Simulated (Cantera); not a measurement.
What does this Cantera script print?

```python
import numpy as np
import cantera as ct

gas_names = """
    NH3 O3 NO2
""".split()
cond_names = """
    Cs(cr) Cs(L) CsOH(a) CsOH(b) CsOH(c) CsOH(L)
""".split()


# ... load() reads the species with a 1 bar reference pressure and builds the phases ...
species = {s.name: s for s in load("nasa_gas.yaml", gas_names) + load("nasa_condensed.yaml", cond_names)}
# Each term lists the table entries of one substance; the one whose range holds T is used.
reactions = {
    '3 NH3(g) + 9 Cs + 5 O3(g) = 3 NO2(g) + 9 CsOH':
        [(-3, ['NH3']), (-9, ['Cs(cr)', 'Cs(L)']), (-5, ['O3']), (3, ['NO2']), (9, ['CsOH(a)', 'CsOH(b)', 'CsOH(c)', 'CsOH(L)'])],
}


def pick(names, T):
    return next(species[n] for n in names if species[n].thermo.min_temp <= T <= species[n].thermo.max_temp)


results = []
for label, terms in reactions.items():
    print(label)
    print("     T/K   dH/kJ  dS/(J/K)   dG/kJ   log10 K")
    for T in [625, 675, 725, 775, 825, 875, 925, 975]:
        used = [(nu, pick(names, T)) for nu, names in terms]
        dH = sum(nu * s.thermo.h(T) for nu, s in used) / 1e6
        dS = sum(nu * s.thermo.s(T) for nu, s in used) / 1e3
        dG = dH - T * dS / 1e3
        logK = -dG * 1e6 / (ct.gas_constant * T * np.log(10))
        results.append((label, T, dH, dS, dG, logK, [s.name for _, s in used]))
        print(f"{T:8g} {dH:8.1f} {dS:8.1f} {dG:8.1f} {logK:8.2f}")
```

It prints:

```
3 NH3(g) + 9 Cs + 5 O3(g) = 3 NO2(g) + 9 CsOH
     T/K   dH/kJ  dS/(J/K)   dG/kJ   log10 K
     625  -4066.7   -645.7  -3663.2   306.15
     675  -4056.1   -629.3  -3631.3   281.00
     725  -4045.7   -614.4  -3600.2   259.38
     775  -4035.4   -600.8  -3569.8   240.60
     825  -4025.4   -588.2  -3540.1   224.14
     875  -4015.6   -576.7  -3511.0   209.59
     925  -4006.1   -566.1  -3482.4   196.65
     975  -3996.9   -556.4  -3454.4   185.06
```

Standard-state values (1 bar) from the NASA 1993 polynomials, evaluated with Cantera. Condensed species are held in their standard states even where they would react or evaporate.
